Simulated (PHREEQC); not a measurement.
Solution (20 °C): 1.2 mmol/kgw Na2S, 150 mmol/kgw NaHCO3 and 0.012 mmol/kgw NaAsO2. Closed to the air; pH follows from the charge balance.

All values are PHREEQC results (ion-association model, wateq4f.dat), not measurements.

This is a speciation only: nothing precipitates in the calculation.

### Question
Predict the pH, ionic strength.

### Answer
pH 8.14; ionic strength 0.146 mol/kgw.

### Question
In which forms is Na present?

### Answer
Na+ 95 %, NaHCO3 4.2 %, NaCO3- 0.8 % of the Na.

Species that the database lacks are ignored. The polysulfide entries of wateq4f.dat were taken out for this run.
